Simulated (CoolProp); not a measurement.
The fluid at 293.15 K and 2.09 MPa flows at 1.9 m/s in a round tube of 20 mm bore and 1.5 µm roughness, fully developed (64/Re and Nu = 3.66 if laminar; Colebrook and Gnielinski if turbulent). The same conditions are run with several fluids, on thermodynamics alone (safety and materials aside).

Values from CoolProp's reference Helmholtz-energy equation of state of each fluid (CHF3 (R23): Penoncello 2003; dry air: Lemmon 2000; methane: Setzmann 1991; ethane: Bücker 2006; oxygen: Schmidt 1985). Blends and air are pseudo-pure fits.

| fluid | Reynolds number | Darcy friction factor | pressure drop (Pa/m) | heat-transfer coefficient (W/(m² K)) | mass flow (kg/h) |
|---|---|---|---|---|---|
| CHF3 (R23) | 186000 | 0.0164 | 110 | 300 | ? |
| dry air | 51300 | 0.0210 | 47.5 | 146 | 53.7 |
| methane | ? | ? | 27.6 | 187 | 30.7 |
| ethane | 122000 | 0.0177 | 51.0 | 301 | 68.5 |
| oxygen | 51100 | 0.0211 | 52.9 | 148 | 59.8 |

### Question
Some entries are withheld; supply them.

### Answer

- CHF3 (R23), mass flow (kg/h): 160
- methane, Reynolds number: 47900
- methane, Darcy friction factor: 0.0214

Transport values come from each fluid's own correlations.
